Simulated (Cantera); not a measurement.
A perfectly stirred reactor is fed with 5.15 % C2H6, 14.9 % O2, 79.9 % N2, at 750 Torr; it is adiabatic with a 425 K inlet, and is followed from long to short residence time, starting on the burning branch (τ in s: 0.13, 0.051, 0.02, 0.0076, 0.003, 0.0011, 0.00044, 0.00017, 6.6e-05, 2.6e-05).

Detailed kinetics in Cantera: GRI-Mech 3.0 (53 species, 325 reactions).

x: mole fraction; the columns are a selection and need not sum to one.

```tsv
τ (s)	T (K)	x C2H6	x O2	x H2	x H2O2	x CH3	x O
0.13	1916	8.14e-7	0.000166	0.0196	1.20e-8	?	3.44e-5
0.051	1908	1.61e-6	0.000316	0.0196	2.07e-8	?	6.86e-5
0.020	1897	3.23e-6	0.000583	0.0197	3.34e-8	?	0.000127
0.0076	1882	6.79e-6	0.00106	0.0199	5.09e-8	?	0.000220
0.0030	1863	1.46e-5	0.00184	0.0201	7.17e-8	?	0.000336
0.0011	1834	3.67e-5	0.00345	0.0203	9.83e-8	?	0.000462
0.00044	1785	0.000106	0.00732	0.0205	1.36e-7	?	0.000503
0.00017	425	0.0515	0.149	<1e-12	<1e-12	<1e-12	<1e-12
6.6e-5	425	0.0515	0.149	<1e-12	<1e-12	<1e-12	<1e-12
2.6e-5	425	0.0515	0.149	<1e-12	<1e-12	<1e-12	<1e-12
```

### Question
What belongs in the gaps?

### Answer

- 0.13, x CH3: 6.05e-6
- 0.051, x CH3: 9.29e-6
- 0.020, x CH3: 1.54e-5
- 0.0076, x CH3: 2.80e-5
- 0.0030, x CH3: 5.40e-5
- 0.0011, x CH3: 0.000121
- 0.00044, x CH3: 0.000298
